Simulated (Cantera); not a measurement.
Charge: 1 mol Cu2O, 1.5 mol C, 2.7 mol N2, 1.9 mol CO, equilibrated at 1700 K and 0.000360 bar.

Equilibrium computed with Cantera from the NASA thermochemical tables; the gas is ideal and each condensed phase is pure. Candidate condensed phases: C, Cu, CuO, Cu2O; 27 gas species. Rates play no part.

Base state: CO 0.382, N2 0.355, Cu 0.263, Cu2 0.000189 (mole fractions); condensed: C(graphite).

Problem. What changes in the equilibrium state with this change: temperature from 1700 K to 1598 K?

Solution. 
```tsv
species	before	after
CO	0.382	0.462
N2	0.355	0.430
Cu	0.263	0.107
Cu2	0.000189	7.59e-5
C(graphite), mol	0.500	0.500
Cu(l), mol	0	1.33
```
